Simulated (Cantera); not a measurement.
Mixture: C₂H₄ : O₂ : N₂ = 1 : 2.31 : 8.68 (molar parts), equivalence ratio 1.3, at 9.87 atm, adiabatic and at constant pressure. Ignition delay is the time to a rise of 400 K.

Cantera simulation using GRI-Mech 3.0 (53 species, 325 reactions); the numbers are that mechanism's predictions, not measurements. GRI-Mech 3.0 was tuned for natural gas; its chemistry of ethylene as a main component is partial and can be far from experiment.

### Question
What does this change do: pressure from 9.87 atm to 26.6 atm?

### Answer
| quantity | before | after |
|---|---|---|
| delay at 1075 K | 18.1 ms | 8.96 ms |
| delay at 1225 K | 0.510 ms | 0.574 ms |
| delay at 1375 K | 22.7 µs | 29.6 µs |
| delay at 1525 K | 4.40 µs | 3.17 µs |
| delay at 1675 K | 2.04 µs | 1.02 µs |
| apparent activation energy between 1600 and 1750 K | 94 kJ/mol | 130 kJ/mol |
The pressure lies above the range GRI-Mech 3.0 was tuned for (to about 10 atm).

### Question
What does this change do: pressure from 9.87 atm to 1.00 atm?

### Answer
| quantity | before | after |
|---|---|---|
| delay at 1075 K | 18.1 ms | 19.7 ms |
| delay at 1225 K | 0.510 ms | 0.283 ms |
| delay at 1375 K | 22.7 µs | 56.8 µs |
| delay at 1525 K | 4.40 µs | 26.6 µs |
| delay at 1675 K | 2.04 µs | 15.8 µs |
| apparent activation energy between 1600 and 1750 K | 94 kJ/mol | 71 kJ/mol |
Where the delays flatten at high temperature, the 400 K rule measures the pace of heat release, not the induction time.
